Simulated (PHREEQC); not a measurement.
Part of a PHREEQC output (ion-association model, phreeqc.dat) (species under 1e-09 mol/kgw left out):

```
Initial solution 1.

-----------------------------Solution composition------------------------------

	Elements           Molality       Moles

	Cd                4.600e-04   4.600e-04
	N(5)              9.200e-04   9.200e-04
	Sr                3.200e-02   3.200e-02

----------------------------Description of solution----------------------------

                                       pH  =  12.818      Charge balance
                                       pe  =   4.000
    Specific Conductance (µS/cm,  20°C)  = 10707
                        Density (g/cm³)  =   1.00287
                               Volume (L)  =   1.00113
                        Activity of water  =   0.998
                 Ionic strength (mol/kgw)  =   8.649e-02
                       Mass of water (kg)  =   1.000e+00
                 Total alkalinity (eq/kg)  =   6.400e-02
                       Temperature (°C)  =  20.00
                  Electrical balance (eq)  =  -1.046e-15
 Percent error, 100*(Cat-|An|)/(Cat+|An|)  =  -0.00
                               Iterations  =  14
                                  Total H  = 1.110764e+02
                                  Total O  = 5.557298e+01

----------------------------Distribution of species----------------------------

                                               Log       Log       Log    mole V
   Species          Molality    Activity  Molality  Activity     Gamma  cm³/mol

   OH-             5.805e-02   4.494e-02    -1.236    -1.347    -0.111     -4.00
   H2O             5.551e+01   9.984e-01     1.744    -0.001     0.000     18.05
Cd            4.600e-04
   Cd(OH)2         2.228e-04   2.273e-04    -3.652    -3.643     0.009     (0)
   Cd(OH)3-        2.116e-04   1.674e-04    -3.674    -3.776    -0.102     (0)
   Cd(OH)4-2       2.501e-05   9.793e-06    -4.602    -5.009    -0.407     (0)
   CdOH+           5.590e-07   4.422e-07    -6.253    -6.354    -0.102     (0)
   Cd+2            3.016e-09   1.181e-09    -8.521    -8.928    -0.407    -18.40
N(5)          9.200e-04
   NO3-            9.200e-04   7.054e-04    -3.036    -3.152    -0.115     29.23
Sr            3.200e-02
   Sr+2            2.723e-02   1.124e-02    -1.565    -1.949    -0.384    -17.08
   SrOH+           4.767e-03   3.784e-03    -2.322    -2.422    -0.100     (0)

------------------------------Saturation indices-------------------------------

  Phase               SI** log IAP   log K(293 K,   1 atm)

  Cd(OH)2           3.06     16.71   13.65  Cd(OH)2
  H2(g)           -33.68    -36.76   -3.09  H2
  H2O(g)           -1.63     -0.00    1.63  H2O
  O2(g)           -17.64    -20.50   -2.85  O2

**For a gas, SI = log10(fugacity). Fugacity = pressure * phi / 1 atm.
  For ideal gases, phi = 1.
```

Q: What share of the Sr does its main species hold, and what mean charge does dissolved Sr carry?

A: Sr+2 holds 85 % of the Sr; over all its species the charge per Sr is 1.85.

This is a speciation only: nothing precipitates in the calculation. Saturation is exceeded, for instance for Cd(OH)2; the values hold only as long as no solid forms. Complexes and solids missing from the database can't appear. Rows of some solids may be left out of the saturation table. The pe isn't typed and stays at its default of 4, so the indices of metals, sulfur and redox gases mean little. The printed conductance leaves out ions that have no diffusion coefficient in the database.
